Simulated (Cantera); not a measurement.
Predominance diagram of Fe at 627 °C against the partial pressures of O2 and H2O (log10, bar). Cantera with NASA thermochemical tables; ideal gases at 1 bar, condensed phases pure. Candidates: Fe(α), FeO(s), Fe(OH)2(s), Fe(OH)3(s), Fe2O3(s), Fe3O4(s). Only these pure phases compete in this equilibrium. FeO: taken at fixed stoichiometry.

Which phase is stable at these pairs, and which metal-bearing vapour leads over it? (-13.9, -13.1); (-2.8, -6.5); (-5.6, -16.4); (-36.2, -11.5); (-22.3, -18); (-33.4, -13.1); (-16.7, -4.9)


```json
[
 {"log p(O2)": "-13.9", "log p(H2O)": "-13.1", "phase": "Fe3O4(s)", "chief vapour": "FeO", "log p (bar)": "-22.6"},
 {"log p(O2)": "-2.8", "log p(H2O)": "-6.5", "phase": "Fe2O3(s)", "chief vapour": "Fe(OH)2", "log p (bar)": "-19.5"},
 {"log p(O2)": "-5.6", "log p(H2O)": "-16.4", "phase": "Fe2O3(s)", "chief vapour": "FeO", "log p (bar)": "-24.6"},
 {"log p(O2)": "-36.2", "log p(H2O)": "-11.5", "phase": "Fe(α)", "chief vapour": "Fe", "log p (bar)": "-16.2"},
 {"log p(O2)": "-22.3", "log p(H2O)": "-18", "phase": "FeO(s)", "chief vapour": "Fe", "log p (bar)": "-17.4"},
 {"log p(O2)": "-33.4", "log p(H2O)": "-13.1", "phase": "Fe(α)", "chief vapour": "Fe", "log p (bar)": "-16.2"},
 {"log p(O2)": "-16.7", "log p(H2O)": "-4.9", "phase": "Fe3O4(s)", "chief vapour": "Fe(OH)2", "log p (bar)": "-14.7"}
]
```
